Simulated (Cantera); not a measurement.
Standard-state values (1 bar) from the NASA 1993 polynomials, evaluated with Cantera. Values are per mole of reaction as written; species without (g) are pure solids or liquids, kept so even where they would boil at 1 bar. NbO: taken at fixed stoichiometry.

### Question
Between 900 and 1500 K, where is each reaction favourable under standard conditions?
- 2 H(g) + NbO = H₂O(g) + Nb
- 5 O₃(g) + 6 Nb = 3 Nb₂O₅
- H₂O₂(g) + 2 NbO₂(g) = Nb₂O₅ + H₂O(g)

### Answer
- 2 H(g) + NbO = H₂O(g) + Nb: ΔG° is -203 kJ at 900 K and -152 kJ at 1500 K; it stays negative (K > 1). ΔH° is -287 kJ and ΔS° -90 J/K at 1500 K.
- 5 O₃(g) + 6 Nb = 3 Nb₂O₅: ΔG° is -5531 kJ at 900 K and -4989 kJ at 1500 K; it stays negative (K > 1). ΔH° is -6317 kJ and ΔS° -885 J/K at 1500 K.
- H₂O₂(g) + 2 NbO₂(g) = Nb₂O₅ + H₂O(g): ΔG° is -1211 kJ at 900 K and -972 kJ at 1500 K; it stays negative (K > 1). ΔH° is -1555 kJ and ΔS° -389 J/K at 1500 K.
